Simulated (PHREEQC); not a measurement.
PHREEQC input (ion-association model, wateq4f.dat):

```
SOLUTION 1
  temp 25
  units mol/kgw
  pH 7 charge
  K 0.077
  Si 0.011
END
```

Output:

```
Initial solution 1.

-----------------------------Solution composition------------------------------

	Elements           Molality       Moles

	K                 7.700e-02   7.700e-02
	Si                1.100e-02   1.100e-02

----------------------------Description of solution----------------------------

                                       pH  =  12.682      Charge balance
                                       pe  =   4.000
                        Activity of water  =   0.997
                 Ionic strength (mol/kgw)  =   8.122e-02
                       Mass of water (kg)  =   1.000e+00
                 Total alkalinity (eq/kg)  =   7.700e-02
                       Temperature (°C)  =  25.00
                  Electrical balance (eq)  =  -6.245e-17
 Percent error, 100*(Cat-|An|)/(Cat+|An|)  =  -0.00
                               Iterations  =  10
                                  Total H  = 1.111030e+02
                                  Total O  = 5.561200e+01

----------------------------Distribution of species----------------------------

                                               Log       Log       Log    mole V
   Species          Molality    Activity  Molality  Activity     Gamma  cm³/mol

   OH-             6.178e-02   4.802e-02    -1.209    -1.319    -0.109     (0)
   H+              2.494e-13   2.080e-13   -12.603   -12.682    -0.079      0.00
   H2O             5.551e+01   9.975e-01     1.744    -0.001     0.000     18.07
H(0)          6.010e-37
   H2              3.005e-37   3.062e-37   -36.522   -36.514     0.008     (0)
K             7.700e-02
   K+              7.700e-02   6.001e-02    -1.114    -1.222    -0.108     (0)
O(0)          8.686e-20
   O2              4.343e-20   4.425e-20   -19.362   -19.354     0.008     (0)
Si            1.100e-02
   H3SiO4-         6.769e-03   5.306e-03    -2.169    -2.275    -0.106     (0)
   H2SiO4-2        4.223e-03   1.736e-03    -2.374    -2.761    -0.386     (0)
   H4SiO4          7.345e-06   7.484e-06    -5.134    -5.126     0.008     (0)

------------------------------Saturation indices-------------------------------

  Phase               SI** log IAP   log K(298 K,   1 atm)

  Chalcedony       -1.57     -5.12   -3.55  SiO2
  Cristobalite     -1.54     -5.12   -3.59  SiO2
  H2(g)           -33.36    -36.51   -3.15  H2
  H2O(g)           -1.51     -0.00    1.51  H2O
  O2(g)           -16.46    -19.35   -2.89  O2
  Quartz           -1.14     -5.12   -3.98  SiO2
  Silicagel        -2.11     -5.12   -3.02  SiO2
  SiO2(a)          -2.41     -5.12   -2.71  SiO2

**For a gas, SI = log10(fugacity). Fugacity = pressure * phi / 1 atm.
  For ideal gases, phi = 1.
```

Precipitation was switched off in this run. Rows of some solids may be left out of the saturation table. The pe isn't typed and stays at its default of 4, so the indices of metals, sulfur and redox gases mean little.
